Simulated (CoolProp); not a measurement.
A single-stage vapour-compression cycle with the fluid: evaporating at 300.15 K (dew point), condensing at 341.15 K (bubble point), superheat 10 K, subcooling 5 K, compressor efficiency 0.9, no pressure losses. The same conditions are run with several fluids, on thermodynamics alone (safety and materials aside).

Values from CoolProp's reference Helmholtz-energy equation of state of each fluid (R21: Platzer 1990; isobutane: Bücker 2006; 1,2-dichloroethane: Thol 2015; fluoroethane (R161): Wu 2012; R134a: Tillner-Roth 1994; CF3OCH3 (HFE-143m): Akasaka 2012). The equations of Platzer and Polt are older, rougher fits.

```tsv
fluid	cooling COP	pressure ratio	discharge temperature (K)	refrigerating effect (kJ/kg)	volumetric capacity (kJ/m³)
R21	5.86	3.29	371.0	197	1610
isobutane	5.48	2.80	346.3	252	?
1,2-dichloroethane	6.08	5.25	371.1	314	140
fluoroethane (R161)	5.23	2.64	365.6	264	5640
R134a	5.18	?	356.0	131	?
CF3OCH3 (HFE-143m)	5.21	?	?	131	3590
```

Task: What belongs in the gaps?

Result: 
- isobutane, volumetric capacity (kJ/m³): 2320
- R134a, pressure ratio: 2.87
- R134a, volumetric capacity (kJ/m³): 4250
- CF3OCH3 (HFE-143m), pressure ratio: 2.81
- CF3OCH3 (HFE-143m), discharge temperature (K): 352.5
